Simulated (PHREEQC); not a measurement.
Synthetic water in mg/L, 75 °C, pH 8.13, pe 3:

| constituent | mg/L |
|---|---|
| Na | 9.28 |
| K | 2.9 |
| Ca | 6.6 |
| Mg | 14.8 |
| Cl | 8.03 |
| S(6) as SO4 | 20.3 |
| Alkalinity as HCO3 | 84.5 |
| Ba | 2.75 |
| Sr | 0.0266 |
| Mn(2) | 0.146 |
| Si as SiO2 | 0.028 |
| Li | 0.183 |

Valence states are taken as typed.

Equilibrium calculation in PHREEQC: ion-association model, phreeqc.dat.

The ionic strength is 0.00280 mol/kgw and the specific conductance is 468 µS/cm. The charge-balance error is 1.6 %.

```csv
species,molality,activity,log γ
HCO3-,0.00126,0.00118,-0.027
Mg+2,0.000540,0.000421,-0.108
Na+,0.000402,0.000378,-0.028
Cl-,0.000227,0.000212,-0.028
SO4-2,0.000168,0.000130,-0.110
Ca+2,0.000148,0.000115,-0.109
K+,7.40e-5,6.94e-5,-0.028
MgSO4,3.86e-5,3.87e-5,0.000
```

No solid was allowed to form. The solution is supersaturated, for example in Barite, Rhodochrosite, so a real one may precipitate; this is no full list. Constants without temperature data keep their 25 °C values here.
